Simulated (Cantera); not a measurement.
Input (Python, Cantera) and output of one run.

```python
import numpy as np
import cantera as ct

gas_names = [...]  # 123 gases of nasa_gas.yaml made of C, H, O, Si
cond_names = """
    C(gr) C6H6(L) C7H8(L) C8H18(L),n-octa H2O(s) H2O(L) Si(cr) Si(L) SiC(b) SiO2(Lqz) SiO2(hqz) SiO2(L)
""".split()


# ... load() reads the species with a 1 bar reference pressure and builds the phases ...
atoms = {
    'SiO2': {'Si': 1, 'O': 2},
    'CO': {'C': 1, 'O': 1},
    'H2': {'H': 2},
}
top_T = {'C(gr)': 4500, 'SiC(b)': 3050}  # K; cautious upper limits of use, not melting points


# ... equilibrate(T, P, feed) seeds the gas with the atoms and calls Mixture.equilibrate('TP', solver="vcs", rtol=1e-11, max_steps=5000) ...
results = []
feed = {'SiO2': 1, 'CO': 13, 'H2': 0.16}  # mol
for P in [10, 52, 270, 1400, 7200, 37000, 190000, 1000000]:
    for T in [1123, 1223, 1323, 1423, 1523, 1623, 1723, 1823, 1923, 2023, 2123, 2223]:
        mix = equilibrate(T, P, feed)
        results.append((T, P, feed, dict(zip(mix.species_names, mix.species_moles))))

for T, P, feed, n in results:
    print(f"{T:7g} {P:10.4g}  " + (" + ".join(c for c in cond_names if n.get(c, 0) > 1e-12) or "gas only"))
```

It prints:

```
   1123         10  C(gr) + SiO2(hqz)
   1223         10  SiO2(hqz)
   1323         10  SiO2(hqz)
   1423         10  SiO2(hqz)
   1523         10  SiO2(hqz)
   1623         10  SiO2(hqz)
   1723         10  SiO2(L)
   1823         10  gas only
   1923         10  gas only
   2023         10  gas only
   2123         10  gas only
   2223         10  gas only
   1123         52  C(gr) + SiO2(hqz)
   1223         52  SiO2(hqz)
   1323         52  SiO2(hqz)
   1423         52  SiO2(hqz)
   1523         52  SiO2(hqz)
   1623         52  SiO2(hqz)
   1723         52  SiO2(L)
   1823         52  SiO2(L)
   1923         52  gas only
   2023         52  gas only
   2123         52  gas only
   2223         52  gas only
   1123        270  C(gr) + SiO2(hqz)
   1223        270  C(gr) + SiO2(hqz)
   1323        270  SiO2(hqz)
   1423        270  SiO2(hqz)
   1523        270  SiO2(hqz)
   1623        270  SiO2(hqz)
   1723        270  SiO2(L)
   1823        270  SiO2(L)
   1923        270  SiO2(L)
   2023        270  gas only
   2123        270  gas only
   2223        270  gas only
   1123       1400  C(gr) + SiO2(hqz)
   1223       1400  C(gr) + SiO2(hqz)
   1323       1400  C(gr) + SiO2(hqz)
   1423       1400  SiO2(hqz)
   1523       1400  SiO2(hqz)
   1623       1400  SiO2(hqz)
   1723       1400  SiO2(L)
   1823       1400  SiO2(L)
   1923       1400  SiO2(L)
   2023       1400  SiO2(L)
   2123       1400  gas only
   2223       1400  gas only
   1123       7200  C(gr) + SiO2(hqz)
   1223       7200  C(gr) + SiO2(hqz)
   1323       7200  C(gr) + SiO2(hqz)
   1423       7200  C(gr) + SiO2(hqz)
   1523       7200  SiO2(hqz)
   1623       7200  SiO2(hqz)
   1723       7200  SiO2(L)
   1823       7200  SiO2(L)
   1923       7200  SiO2(L)
   2023       7200  SiO2(L)
   2123       7200  SiO2(L)
   2223       7200  SiO2(L)
   1123    3.7e+04  C(gr) + SiO2(hqz)
   1223    3.7e+04  C(gr) + SiO2(hqz)
   1323    3.7e+04  C(gr) + SiO2(hqz)
   1423    3.7e+04  C(gr) + SiO2(hqz)
   1523    3.7e+04  C(gr) + SiO2(hqz)
   1623    3.7e+04  SiO2(hqz)
   1723    3.7e+04  SiO2(L)
   1823    3.7e+04  SiO2(L)
   1923    3.7e+04  SiO2(L)
   2023    3.7e+04  SiO2(L)
   2123    3.7e+04  SiO2(L)
   2223    3.7e+04  SiO2(L)
   1123    1.9e+05  C(gr) + SiO2(hqz)
   1223    1.9e+05  C(gr) + SiO2(hqz)
   1323    1.9e+05  C(gr) + SiO2(hqz)
   1423    1.9e+05  C(gr) + SiO2(hqz)
   1523    1.9e+05  C(gr) + SiO2(hqz)
   1623    1.9e+05  C(gr) + SiO2(hqz)
   1723    1.9e+05  SiO2(L)
   1823    1.9e+05  SiO2(L)
   1923    1.9e+05  SiO2(L)
   2023    1.9e+05  SiO2(L)
   2123    1.9e+05  SiO2(L)
   2223    1.9e+05  SiO2(L)
   1123      1e+06  C(gr) + SiO2(hqz)
   1223      1e+06  C(gr) + SiO2(hqz)
   1323      1e+06  C(gr) + SiO2(hqz)
   1423      1e+06  C(gr) + SiO2(hqz)
   1523      1e+06  C(gr) + SiO2(hqz)
   1623      1e+06  C(gr) + SiO2(hqz)
   1723      1e+06  C(gr) + SiO2(L)
   1823      1e+06  C(gr) + SiO2(L)
   1923      1e+06  SiO2(L)
   2023      1e+06  SiO2(L)
   2123      1e+06  SiO2(L)
   2223      1e+06  SiO2(L)
```

Equilibrium computed with Cantera from the NASA thermochemical tables; the gas is ideal and each condensed phase is pure. The tables hold silica as quartz up to 1696 K and as liquid above; real silica turns to tridymite and cristobalite and melts near 1996 K.
